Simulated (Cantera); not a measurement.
Feed: 1 mol SiC, 0.093 mol CO₂, 230 mol N₂, equilibrated at 1323 K and 0.150 Pa.

Cantera equilibrium calculation (NASA polynomials, part measured and part estimated; ideal gas, pure solids and liquids). Candidate condensed phases: C, Si, SiC, SiO₂, Si₂N₂O, Si₃N₄; 34 gas species. Equilibrium is a limit: real reactors are often held back by kinetics, nucleation or transport.

Base state: N₂ 0.999, CO 0.000608, SiO 0.000200 (mole fractions); condensed: SiC(s).

Problem. What changes in the equilibrium state with this change: CO₂ from 0.093 to 3.3 mol?

Solution. 
```
species                before    after
-------------------  --------  -------
N₂                      0.999    0.982
CO                   0.000608   0.0170
CO₂                     <1e-9  0.00130
SiO                  0.000200  2.38e-5
SiC(s), mol             0.953        0
SiO₂(β-quartz), mol         0    0.994
```
The tables hold silica as quartz up to 1696 K and as liquid above; real silica turns to tridymite and cristobalite and melts near 1996 K.

Problem. What changes in the equilibrium state with this change: temperature from 1323 K to 1223.15 K?

Solution. 
| species | before | after |
|---|---|---|
| N₂ | 0.999 | 0.999 |
| CO | 0.000608 | 0.000629 |
| SiO | 0.000200 | 0.000134 |
| SiC(s), mol | 0.953 | 0.948 |
| Si₂N₂O(s), mol | 0 | 0.0104 |
N₂ is the only nitrogen source here; it is nearly inert below about 1500 K, so the nitride shown seldom forms there in practice. Mutual solubility and eutectic melting of coexisting phases are not modelled.
